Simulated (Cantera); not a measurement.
## Reactions in the system B-F-O

Cantera with NASA thermochemical tables; ideal gases at 1 bar, condensed phases pure. Values are per mole of reaction as written; species without (g) are pure solids or liquids, kept so even where they would boil at 1 bar.

2 O3(g) + 6 B + 3 F2(g) → 2 B3O3F3(g)

| T (K) | ΔH° (kJ) | ΔS° (J/K) | ΔG° (kJ) | log10 K | condensed phases |
|---|---|---|---|---|---|
| 723 | -5016.5 | -442.5 | -4696.6 | 339.31 | B(s) |
| 923 | -5016.2 | -442.2 | -4608.1 | 260.78 | B(s) |
| 1123 | -5015.6 | -441.6 | -4519.7 | 210.22 | B(s) |
| 1323 | -5014.9 | -441.0 | -4431.4 | 174.96 | B(s) |
| 1523 | -5014.9 | -441.0 | -4343.3 | 148.96 | B(s) |
| 1723 | -5016.2 | -441.8 | -4255.0 | 128.99 | B(s) |
| 1923 | -5019.4 | -443.5 | -4166.5 | 113.17 | B(s) |
| 2123 | -5024.7 | -446.1 | -4077.5 | 100.32 | B(s) |
| 2323 | -5032.3 | -449.6 | -3988.0 | 89.67 | B(s) |
| 2523 | -5344.4 | -582.2 | -3875.4 | 80.23 | B(l) |
| 2723 | -5356.8 | -587.0 | -3758.5 | 72.10 | B(l) |
